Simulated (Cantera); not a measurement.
An adiabatic, constant-pressure homogeneous reactor starts with C2H4 : O2 : N2 = 1 : 2 : 7.52 (molar parts), equivalence ratio 1.5, at 1773 K and 73000 Pa. Integrator tolerance rtol = 1e-08.

Detailed kinetics in Cantera: GRI-Mech 3.0 (53 species, 325 reactions). GRI-Mech 3.0 was tuned for natural gas; its chemistry of ethylene as a main component is partial and can be far from experiment.

Q: What does this change do: pressure from 73000 Pa to 160000 Pa?

A: 
```
quantity                                                            before                                    after
---------------------------------  ---------------------------------------  ---------------------------------------
time of steepest temperature rise                                  18.1 µs                                  8.50 µs
temperature at 1.00 s                                               2923 K                                   2995 K
equilibrium temperature                                             2923 K                                   2995 K
x(C2H4) at 1.00 s                    <1e-12 (gas-phase equilibrium <1e-12)    <1e-12 (gas-phase equilibrium <1e-12)
x(O2) at 1.00 s                    0.00532 (gas-phase equilibrium 0.00532)  0.00443 (gas-phase equilibrium 0.00443)
x(H) at 1.00 s                       0.0328 (gas-phase equilibrium 0.0328)    0.0277 (gas-phase equilibrium 0.0277)
x(C2H) at 1.00 s                     <1e-12 (gas-phase equilibrium <1e-12)    <1e-12 (gas-phase equilibrium <1e-12)
x(CO2) at 1.00 s                     0.0332 (gas-phase equilibrium 0.0332)    0.0342 (gas-phase equilibrium 0.0342)
x(CH4) at 1.00 s                     <1e-12 (gas-phase equilibrium <1e-12)    <1e-12 (gas-phase equilibrium <1e-12)
x(C2H2) at 1.00 s                    <1e-12 (gas-phase equilibrium <1e-12)    <1e-12 (gas-phase equilibrium <1e-12)
```

Q: What does this change do: pressure from 73000 Pa to 89000 Pa?

A: 
| quantity | before | after |
|---|---|---|
| time of steepest temperature rise | 18.1 µs | 14.9 µs |
| temperature at 1.00 s | 2923 K | 2941 K |
| equilibrium temperature | 2923 K | 2941 K |
| x(C2H4) at 1.00 s | <1e-12 (gas-phase equilibrium <1e-12) | <1e-12 (gas-phase equilibrium <1e-12) |
| x(O2) at 1.00 s | 0.00532 (gas-phase equilibrium 0.00532) | 0.00510 (gas-phase equilibrium 0.00510) |
| x(H) at 1.00 s | 0.0328 (gas-phase equilibrium 0.0328) | 0.0314 (gas-phase equilibrium 0.0314) |
| x(C2H) at 1.00 s | <1e-12 (gas-phase equilibrium <1e-12) | <1e-12 (gas-phase equilibrium <1e-12) |
| x(CO2) at 1.00 s | 0.0332 (gas-phase equilibrium 0.0332) | 0.0334 (gas-phase equilibrium 0.0334) |
| x(CH4) at 1.00 s | <1e-12 (gas-phase equilibrium <1e-12) | <1e-12 (gas-phase equilibrium <1e-12) |
| x(C2H2) at 1.00 s | <1e-12 (gas-phase equilibrium <1e-12) | <1e-12 (gas-phase equilibrium <1e-12) |

Q: What does this change do: 1 parts CO2 added?

A: 
| quantity | before | after |
|---|---|---|
| time of steepest temperature rise | 18.1 µs | 19.2 µs |
| temperature at 1.00 s | 2923 K | 2806 K |
| equilibrium temperature | 2923 K | 2806 K |
| x(C2H4) at 1.00 s | <1e-12 (gas-phase equilibrium <1e-12) | <1e-12 (gas-phase equilibrium <1e-12) |
| x(O2) at 1.00 s | 0.00532 (gas-phase equilibrium 0.00532) | 0.00860 (gas-phase equilibrium 0.00860) |
| x(H) at 1.00 s | 0.0328 (gas-phase equilibrium 0.0328) | 0.0172 (gas-phase equilibrium 0.0172) |
| x(C2H) at 1.00 s | <1e-12 (gas-phase equilibrium <1e-12) | <1e-12 (gas-phase equilibrium <1e-12) |
| x(CO2) at 1.00 s | 0.0332 (gas-phase equilibrium 0.0332) | 0.0776 (gas-phase equilibrium 0.0776) |
| x(CH4) at 1.00 s | <1e-12 (gas-phase equilibrium <1e-12) | <1e-12 (gas-phase equilibrium <1e-12) |
| x(C2H2) at 1.00 s | <1e-12 (gas-phase equilibrium <1e-12) | <1e-12 (gas-phase equilibrium <1e-12) |
